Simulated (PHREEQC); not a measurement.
3 g of hydrous ferric oxide (600 m²/g; 0.2 weak and 0.005 strong sites per Fe, Dzombak-Morel constants, diffuse double layer) in 1 kg of water with 0.005 mol/kgw of an inert sodium salt and 0.84 mmol/kgw CdCl2 and 0.011 mmol/kgw MgCl2, at 25 °C; the pH is set by adding NaOH or the inert anion's acid. O2 is buffered at 0.21 atm. The system is closed to CO2. Nothing may precipitate in this run.

Model: ion-association model, wateq4f.dat, run in PHREEQC.

| pH | Cd sorbed (%) | Mg sorbed (%) | surface charge σ (C/m²) | surface potential ψ (mV) |
|---|---|---|---|---|
| 4 | 0.1 | 0.0 | 0.213 | 186 |
| 4.5 | 0.7 | 0.0 | 0.154 | 171 |
| 5.5 | 12.9 | 0.0 | 0.071 | 135 |
| 6 | 22.0 | 0.1 | 0.046 | 114 |
| 7 | 76.1 | 5.2 | 0.018 | 71 |
| 7.5 | 95.8 | 29.4 | 0.010 | 47 |
| 8.5 | 99.9 | 97.1 | -0.001 | -7 |
| 9 | 100.0 | 99.7 | -0.007 | -35 |
| 10 | 100.0 | 100.0 | -0.027 | -88 |
| 10.5 | 100.0 | 100.0 | -0.044 | -112 |
| 11.5 | 100.0 | 100.0 | -0.116 | -151 |
| 12 | 100.0 | 100.0 | -0.182 | -159 |
